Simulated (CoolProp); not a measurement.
Saturation properties of CF3OCH3 (HFE-143m).

Model: reference Helmholtz-energy equation of state, Akasaka 2012, in CoolProp.

| T (°C) | p (MPa) | liquid cp (kJ/(kg K)) | vapour Z |
|---|---|---|---|
| -25.45 | 0.09329 | 1.340 | 0.9529 |
| -20.25 | 0.1170 | 1.350 | 0.9453 |
| -15.05 | 0.1451 | 1.361 | 0.9369 |
| -9.85 | 0.1782 | 1.372 | 0.9278 |
| -4.65 | 0.2169 | 1.384 | 0.9178 |
| 0.45 | 0.2608 | 1.397 | 0.9072 |
| 5.65 | 0.3123 | 1.411 | 0.8956 |
| 10.85 | 0.3712 | 1.426 | 0.8831 |
| 16.05 | 0.4381 | 1.443 | 0.8697 |
| 21.25 | 0.5139 | 1.460 | 0.8554 |
| 26.45 | 0.5991 | 1.480 | 0.8401 |
| 31.65 | 0.6944 | 1.502 | 0.8237 |
| 36.75 | 0.7986 | 1.526 | 0.8067 |

It boils at -23.6 °C under 1 atm.
